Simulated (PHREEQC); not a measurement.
KOH is added in steps, without added water, to 1 kg of water holding 0.01 mol/kgw HF, 0.00021 mol/kgw CsF and 6.6e-07 mol/kgw H4SiO4, at 25 °C. Oxygen alone is held at its pressure in air (log pO2 = -0.68). The system is closed to CO2. No solid was allowed to form.

Base run: PHREEQC, ion-association model, wateq4f.dat. Each further column changes one thing. The table gives H4SiO4 (mol/kgw).

```tsv
KOH added (mol)	base	diluted 2-fold with water	H4SiO4 from 6.6e-07 to 5.94e-07 mol/kgw	diluted 10-fold with water	solids may form
0	1.15e-10	2.91e-9	1.03e-10	6.57e-8	1.15e-10
0.0015	9.94e-11	3.60e-9	8.94e-11	___	9.94e-11
0.0025	1.01e-10	___	9.05e-11	2.83e-9	1.01e-10
0.004	1.28e-10	8.33e-8	1.15e-10	1.43e-9	1.28e-10
0.0055	2.31e-10	3.93e-8	2.07e-10	9.47e-10	2.31e-10
0.0065	4.54e-10	1.41e-8	4.09e-10	7.71e-10	4.54e-10
0.008	2.76e-9	___	2.48e-9	6.00e-10	2.76e-9
0.0095	2.81e-7	4.73e-9	2.53e-7	___	2.81e-7
0.0105	7.86e-8	___	7.07e-8	4.34e-10	7.86e-8
0.012	2.13e-8	2.99e-9	1.92e-8	3.71e-10	2.13e-8
```

Question: Complete the blanks.

Answer: 
- 0.0015, diluted 10-fold with water: 7.86e-9
- 0.0025, diluted 2-fold with water: 6.74e-9
- 0.008, diluted 2-fold with water: 7.13e-9
- 0.0095, diluted 10-fold with water: 4.89e-10
- 0.0105, diluted 2-fold with water: 3.85e-9

SiF6-2 is the database's only silicon fluoride. Solids allowed in the column 'solids may form': SiO2(a).
